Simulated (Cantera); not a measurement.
A Cantera script and what it prints.

```python
import numpy as np
import cantera as ct

gas_names = """
    H NH3
""".split()
cond_names = """
    CrN(s) Cr2N(s)
""".split()


# ... load() reads the species with a 1 bar reference pressure and builds the phases ...
species = {s.name: s for s in load("nasa_gas.yaml", gas_names) + load("nasa_condensed.yaml", cond_names)}
# Each term lists the table entries of one substance; the one whose range holds T is used.
reactions = {
    '3 H(g) + 2 CrN = NH3(g) + Cr2N':
        [(-3, ['H']), (-2, ['CrN(s)']), (1, ['NH3']), (1, ['Cr2N(s)'])],
}


def pick(names, T):
    return next(species[n] for n in names if species[n].thermo.min_temp <= T <= species[n].thermo.max_temp)


results = []
for label, terms in reactions.items():
    print(label)
    print("     T/K   dH/kJ  dS/(J/K)   dG/kJ   log10 K")
    for T in [300, 400, 550, 700, 850, 1000, 1150, 1300, 1450, 1600, 1750]:
        used = [(nu, pick(names, T)) for nu, names in terms]
        dH = sum(nu * s.thermo.h(T) for nu, s in used) / 1e6
        dS = sum(nu * s.thermo.s(T) for nu, s in used) / 1e3
        dG = dH - T * dS / 1e3
        logK = -dG * 1e6 / (ct.gas_constant * T * np.log(10))
        results.append((label, T, dH, dS, dG, logK, [s.name for _, s in used]))
        print(f"{T:8g} {dH:8.1f} {dS:8.1f} {dG:8.1f} {logK:8.2f}")
```

Output:

```
3 H(g) + 2 CrN = NH3(g) + Cr2N
     T/K   dH/kJ  dS/(J/K)   dG/kJ   log10 K
     300   -591.0   -161.3   -542.6    94.47
     400   -596.5   -177.3   -525.6    68.64
     550   -603.1   -191.4   -497.9    47.28
     700   -608.6   -200.3   -468.4    34.96
     850   -613.3   -206.3   -437.9    26.91
    1000   -617.0   -210.3   -406.7    21.24
    1150   -619.8   -213.0   -374.9    17.03
    1300   -621.9   -214.6   -342.8    13.77
    1450   -623.2   -215.6   -310.5    11.19
    1600   -623.8   -216.0   -278.2     9.08
    1750   -623.8   -216.0   -245.8     7.34
```

Standard-state values (1 bar) from the NASA 1993 polynomials, evaluated with Cantera. Condensed species are held in their standard states even where they would react or evaporate.
